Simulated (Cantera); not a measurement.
What does this Cantera script print?

```python
import numpy as np
import cantera as ct

gas = ct.Solution("gri30.yaml")
gas.TPX = 425, 13332, {'C2H4': 1, 'O2': 2.5, 'N2': 9.4}
flame = ct.FreeFlame(gas, width=0.16)
flame.set_refine_criteria(ratio=3, slope=0.08, curve=0.16)
flame.transport_model = "mixture-averaged"
flame.solve(loglevel=0, auto=True)
flame.transport_model = "multicomponent"
flame.soret_enabled = True
flame.solve(loglevel=0, refine_grid=True)
z, T = flame.grid, flame.T
thick = (T[-1] - T[0]) / np.gradient(T, z).max()
show = ['C2H4', 'O2', 'C2H2', 'C2H', 'CO', 'CH2CO']
print(f"laminar burning velocity  {flame.velocity[0] * 100:.3f} cm/s")
print(f"burnt temperature         {T[-1]:.1f} K")
print(f"thermal thickness         {thick * 1e3:.4f} mm")
print(f"grid points               {len(z)}")
z0 = z[flame.heat_release_rate.argmax()]
print(f"{'z/mm':>9s}{'T/K':>9s}{'u/(m/s)':>9s}" + "".join(f"{s:>11s}" for s in show))
rows = []
for k in (-3, -2, -1.5, -1, -0.5, -0.25, 0, 0.25, 0.5, 1, 2, 4, 8):
    zz = z0 + k * thick
    rows.append([k * thick, np.interp(zz, z, T), np.interp(zz, z, flame.velocity),
                 *(np.interp(zz, z, flame.X[gas.species_index(s)]) for s in show)])
    print(f"{rows[-1][0] * 1e3:9.3f}{rows[-1][1]:9.1f}{rows[-1][2]:9.3f}" + "".join(f"{x:11.3e}" for x in rows[-1][3:]))
```

Result:

```
laminar burning velocity  179.539 cm/s
burnt temperature         2358.1 K
thermal thickness         1.5903 mm
grid points               167
     z/mm      T/K  u/(m/s)       C2H4         O2       C2H2        C2H         CO      CH2CO
   -4.771    425.0    1.796  7.751e-02  1.938e-01  4.281e-10  9.708e-20  8.818e-08  6.010e-11
   -3.181    425.1    1.797  7.747e-02  1.937e-01  1.590e-08  3.735e-19  2.390e-06  3.090e-09
   -2.385    425.7    1.801  7.740e-02  1.935e-01  2.206e-07 -6.183e-18  2.461e-05  5.887e-08
   -1.590    438.0    1.859  7.705e-02  1.923e-01  7.380e-06  1.839e-17  5.122e-04  3.250e-06
   -0.795    758.6    3.283  6.529e-02  1.674e-01  5.346e-04  1.118e-10  1.686e-02  4.852e-04
   -0.398   1218.6    5.406  3.985e-02  1.234e-01  2.361e-03  1.895e-07  4.965e-02  2.434e-03
    0.000   1640.4    7.451  1.255e-02  7.654e-02  4.393e-03  6.168e-06  8.591e-02  2.758e-03
    0.398   1888.9    8.681  1.636e-03  4.451e-02  2.245e-03  1.285e-05  1.042e-01  9.291e-04
    0.795   1975.4    9.095  9.646e-05  2.815e-02  3.519e-04  3.751e-06  1.034e-01  1.429e-04
    1.590   2005.9    9.201  1.194e-07  1.745e-02  1.765e-06  2.664e-08  9.034e-02  9.998e-07
    3.181   2023.3    9.237  2.476e-12  1.371e-02  1.854e-10  3.126e-12  7.897e-02  1.540e-10
    6.361   2038.5    9.287  2.899e-16  1.265e-02  1.723e-15  5.238e-17  7.537e-02  1.436e-15
   12.722   2059.9    9.368 -3.165e-17  1.211e-02 -1.199e-16 -4.412e-18  7.488e-02 -7.288e-17
```

Detailed kinetics in Cantera: GRI-Mech 3.0 (53 species, 325 reactions). GRI-Mech 3.0 was tuned for natural gas; its chemistry of ethylene as a main component is partial and can be far from experiment. Burning velocities carry a grid error of a few per cent, more on coarse grids.
